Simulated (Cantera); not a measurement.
Cantera with NASA thermochemical tables; ideal gases at 1 bar, condensed phases pure. Values are per mole of reaction as written; species without (g) are pure solids or liquids, kept so even where they would boil at 1 bar.

**Question.** Between 300 and 2348 K, where is each reaction favourable under standard conditions?
- 3 SrO + 6 F(g) ⇌ O₃(g) + 3 SrF₂

**Answer.** 
- 3 SrO + 6 F(g) ⇌ O₃(g) + 3 SrF₂: ΔG° is -2021 kJ at 300 K and -797 kJ at 2348 K; it stays negative (K > 1). ΔH° is -2011 kJ and ΔS° -517 J/K at 2348 K.
